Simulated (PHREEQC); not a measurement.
PHREEQC input (ion-association model, wateq4f.dat):

```
SOLUTION 1
  temp 25
  units mol/kgw
  pH 7 charge
  K 0.0801
  C(4) 0.02
END
```

Output (species under 1e-08 mol/kgw left out):

```
Initial solution 1.

-----------------------------Solution composition------------------------------

	Elements           Molality       Moles

	C(4)              2.000e-02   2.000e-02
	K                 8.010e-02   8.010e-02

----------------------------Description of solution----------------------------

                                       pH  =  12.486      Charge balance
                                       pe  =   4.000
                        Activity of water  =   0.998
                 Ionic strength (mol/kgw)  =   1.000e-01
                       Mass of water (kg)  =   1.000e+00
                 Total alkalinity (eq/kg)  =   8.010e-02
                       Total CO2 (mol/kg)  =   2.000e-02
                       Temperature (°C)  =  25.00
                  Electrical balance (eq)  =   8.033e-14
 Percent error, 100*(Cat-|An|)/(Cat+|An|)  =   0.00
                               Iterations  =  10
                                  Total H  = 1.110527e+02
                                  Total O  = 5.560638e+01

----------------------------Distribution of species----------------------------

                                               Log       Log       Log    mole V
   Species          Molality    Activity  Molality  Activity     Gamma  cm³/mol

   OH-             4.017e-02   3.059e-02    -1.396    -1.514    -0.118     (0)
   H2O             5.551e+01   9.976e-01     1.744    -0.001     0.000     18.07
C(4)          2.000e-02
   CO3-2           1.993e-02   7.695e-03    -1.700    -2.114    -0.413     (0)
   HCO3-           6.796e-05   5.357e-05    -4.168    -4.271    -0.103     (0)
K             8.010e-02
   K+              8.010e-02   6.121e-02    -1.096    -1.213    -0.117     (0)

------------------------------Saturation indices-------------------------------

  Phase               SI** log IAP   log K(298 K,   1 atm)

  CO2(g)           -8.94    -10.40   -1.47  CO2
  H2(g)           -32.97    -36.12   -3.15  H2
  H2O(g)           -1.51     -0.00    1.51  H2O
  O2(g)           -17.25    -20.14   -2.89  O2

**For a gas, SI = log10(fugacity). Fugacity = pressure * phi / 1 atm.
  For ideal gases, phi = 1.
```

No solid was allowed to form. Complexes and solids missing from the database can't appear. Rows of some solids may be left out of the saturation table. The pe isn't typed and stays at its default of 4, so the indices of metals, sulfur and redox gases mean little.
